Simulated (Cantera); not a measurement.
An adiabatic, constant-volume homogeneous reactor starts with C₃H₈ : O₂ : N₂ = 1 : 8.93 : 33.6 (molar parts), equivalence ratio 0.56, at 1150 K and 110000 Pa. Integrator tolerance rtol = 1e-08.

Cantera simulation using GRI-Mech 3.0 (53 species, 325 reactions); the numbers are that mechanism's predictions, not measurements. GRI-Mech 3.0 was tuned for natural gas; its chemistry of propane as a main component is partial and can be far from experiment.

### Question
What does this change do: constant pressure in place of constant volume?

### Answer
```json
[
 {"quantity": "time of steepest temperature rise", "before": "15.3 ms", "after": "16.0 ms"},
 {"quantity": "temperature at 0.600 s", "before": "2507 K", "after": "2280 K"},
 {"quantity": "equilibrium temperature", "before": "2507 K", "after": "2280 K"},
 {"quantity": "x(C₃H₈) at 0.600 s", "before": "<1e-12 (gas-phase equilibrium <1e-12)", "after": "<1e-12 (gas-phase equilibrium <1e-12)"},
 {"quantity": "x(O₂) at 0.600 s", "before": "0.0805 (gas-phase equilibrium 0.0805)", "after": "0.0829 (gas-phase equilibrium 0.0829)"},
 {"quantity": "x(CO) at 0.600 s", "before": "0.00531 (gas-phase equilibrium 0.00531)", "after": "0.00222 (gas-phase equilibrium 0.00222)"},
 {"quantity": "x(C₂H₄) at 0.600 s", "before": "<1e-12 (gas-phase equilibrium <1e-12)", "after": "<1e-12 (gas-phase equilibrium <1e-12)"},
 {"quantity": "x(CH₂CO) at 0.600 s", "before": "<1e-12 (gas-phase equilibrium <1e-12)", "after": "<1e-12 (gas-phase equilibrium <1e-12)"},
 {"quantity": "x(H₂O₂) at 0.600 s", "before": "2.66e-7 (gas-phase equilibrium 2.66e-7)", "after": "1.10e-7 (gas-phase equilibrium 1.10e-7)"}
]
```
